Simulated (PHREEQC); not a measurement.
## Reverse-osmosis permeate: speciation

Model water analysis in mmol/kgw, 5 °C, pH 6.77, pe 9.6:

```tsv
constituent	mmol/kgw
Na	0.0118
K	0.0429
Ca	0.0318
Mg	0.00478
Cl	0.0608
S(6)	0.0336
Alkalinity (meq/kgw)	0.00256
Ba	0.000214
Zn	2.31e-05
Br	0.00257
O(0) (counted as O atoms)	0.000456
N(5)	0.000296
```

Valence states are taken as typed.

Equilibrium calculation in PHREEQC: ion-association model, phreeqc.dat.

Each row changes one thing in this solution. Precipitation was switched off in this run.

| case | HCO3- (mol/kgw) | CO2 (mol/kgw) | CaSO4 (mol/kgw) | MgSO4 (mol/kgw) | KSO4- (mol/kgw) | BaSO4 (mol/kgw) | SI of Barite (BaSO4) | SI of Gypsum (CaSO4:2H2O) |
|---|---|---|---|---|---|---|---|---|
| as made | 2.72e-6 | 1.49e-6 | 1.41e-7 | 1.89e-8 | 6.51e-9 | 3.11e-9 | -1.15 | -4.43 |
| all concentrations times 2 at the same typed pH | 5.28e-6 | 2.88e-6 | 5.33e-7 | 7.15e-8 | 2.53e-8 | 1.16e-8 | -0.58 | -3.85 |
| K from 0.0429 to 0.0215 mmol/kgw | 2.72e-6 | 1.49e-6 | 1.42e-7 | 1.90e-8 | 3.27e-9 | 3.12e-9 | -1.15 | -4.43 |
| pH from 6.77 to 6.27 at the same alkalinity | 3.10e-6 | 5.38e-6 | 1.41e-7 | 1.89e-8 | 6.51e-9 | 3.11e-9 | -1.15 | -4.43 |
| N(5) from 0.000296 to 0.000148 mmol/kgw | 2.72e-6 | 1.49e-6 | 1.41e-7 | 1.89e-8 | 6.51e-9 | 3.11e-9 | -1.15 | -4.43 |

At this temperature some constants are extrapolated from 25 °C, and those without enthalpy data are left unchanged.
